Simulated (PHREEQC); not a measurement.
Part of a PHREEQC output (ion-association model, wateq4f.dat) (species under 1e-09 mol/kgw left out):

```
Initial solution 1.

-----------------------------Solution composition------------------------------

	Elements           Molality       Moles

	Cl                9.700e-04   9.700e-04
	Cu(2)             6.400e-03   6.400e-03
	K                 9.700e-04   9.700e-04
	S(6)              6.400e-03   6.400e-03

----------------------------Description of solution----------------------------

                                       pH  =   4.819      Charge balance
                                       pe  =   4.000
                        Activity of water  =   1.000
                 Ionic strength (mol/kgw)  =   1.978e-02
                       Mass of water (kg)  =   1.000e+00
                 Total alkalinity (eq/kg)  =   1.424e-11
                       Temperature (°C)  =  40.00
                  Electrical balance (eq)  =   2.131e-11
 Percent error, 100*(Cat-|An|)/(Cat+|An|)  =   0.00
                               Iterations  =   7
                                  Total H  = 1.110125e+02
                                  Total O  = 5.553184e+01

----------------------------Distribution of species----------------------------

                                               Log       Log       Log    mole V
   Species          Molality    Activity  Molality  Activity     Gamma  cm³/mol

   H+              1.711e-05   1.518e-05    -4.767    -4.819    -0.052      0.00
   OH-             2.182e-09   1.886e-09    -8.661    -8.725    -0.063     (0)
   H2O             5.551e+01   9.998e-01     1.744    -0.000     0.000     18.16
Cl            9.700e-04
   Cl-             9.557e-04   8.265e-04    -3.020    -3.083    -0.063     (0)
   CuCl+           1.425e-05   1.235e-05    -4.846    -4.908    -0.062     (0)
   CuCl2           6.367e-09   6.396e-09    -8.196    -8.194     0.002     (0)
Cu(2)         6.400e-03
   Cu+2            4.690e-03   2.758e-03    -2.329    -2.559    -0.230     (0)
   CuSO4           1.673e-03   1.680e-03    -2.777    -2.775     0.002     (0)
   CuCl+           1.425e-05   1.235e-05    -4.846    -4.908    -0.062     (0)
   Cu2(OH)2+2      1.050e-05   5.960e-06    -4.979    -5.225    -0.246     (0)
   CuOH+           2.096e-06   1.816e-06    -5.679    -5.741    -0.062     (0)
   Cu(OH)2         2.488e-07   2.499e-07    -6.604    -6.602     0.002     (0)
   CuCl2           6.367e-09   6.396e-09    -8.196    -8.194     0.002     (0)
K             9.700e-04
   K+              9.471e-04   8.191e-04    -3.024    -3.087    -0.063     (0)
   KSO4-           2.286e-05   1.996e-05    -4.641    -4.700    -0.059     (0)
S(6)          6.400e-03
   SO4-2           4.698e-03   2.704e-03    -2.328    -2.568    -0.240     (0)
   CuSO4           1.673e-03   1.680e-03    -2.777    -2.775     0.002     (0)
   KSO4-           2.286e-05   1.996e-05    -4.641    -4.700    -0.059     (0)
   HSO4-           6.490e-06   5.640e-06    -5.188    -5.249    -0.061     (0)

------------------------------Saturation indices-------------------------------

  Phase               SI** log IAP   log K(313 K,   1 atm)

  Antlerite         0.74      9.03    8.29  Cu3(OH)4SO4
  Atacamite        -0.43      6.25    6.68  Cu2(OH)3Cl
  Brochantite       0.77     16.11   15.34  Cu4(OH)6SO4
  Chalcanthite     -2.54     -5.13   -2.59  CuSO4:5H2O
  Cu(OH)2          -1.03      7.08    8.10  Cu(OH)2
  CuOCuSO4         -8.33      1.95   10.28  CuO:CuSO4
  CuSO4            -7.50     -5.13    2.37  CuSO4
  H2(g)           -17.64    -20.85   -3.21  H2
  H2O(g)           -1.14     -0.00    1.14  H2O
  Langite           0.71     16.11   15.40  Cu4(OH)6SO4:H2O
  Melanothallite  -12.02     -8.72    3.30  CuCl2
  O2(g)           -43.09    -46.07   -2.98  O2
  Tenorite         -0.01      7.08    7.08  CuO

**For a gas, SI = log10(fugacity). Fugacity = pressure * phi / 1 atm.
  For ideal gases, phi = 1.
```

### Question
What share of the Cu does its main species hold, and what mean charge does dissolved Cu carry?

### Answer
Cu+2 holds 73 % of the Cu; over all its species the charge per Cu is 1.47.

This is a speciation only: nothing precipitates in the calculation. At this temperature some constants are extrapolated from 25 °C, and those without enthalpy data are left unchanged. Rows of some solids may be left out of the saturation table. The pe isn't typed and stays at its default of 4, so the indices of metals, sulfur and redox gases mean little. Solids whose constants lack an enthalpy keep their 25 °C log K in the table.
